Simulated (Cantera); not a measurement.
A freely propagating, adiabatic, planar premixed flame of C2H6 : O2 : N2 = 1 : 4.49 : 16.9 (molar parts), equivalence ratio 0.78, unburnt at 398 K and 340000 Pa; mixture-averaged transport, grid criteria slope 0.08 and curve 0.16, no radiation.

Cantera simulation using GRI-Mech 3.0 (53 species, 325 reactions); the numbers are that mechanism's predictions, not measurements. Burning velocities carry a grid error of a few per cent, more on coarse grids.

Question: Predict: laminar burning velocity; thermal thickness; peak x(CH3); peak x(H); peak x(CH2CO); peak x(C2H).

Answer: 
| Property | Result |
|---|---|
| laminar burning velocity | 34.8 cm/s |
| thermal thickness | 0.160 mm |
| peak x(CH3) | 0.000840 |
| peak x(H) | 0.00160 |
| peak x(CH2CO) | 0.000904 |
| peak x(C2H) | 2.86e-7 |
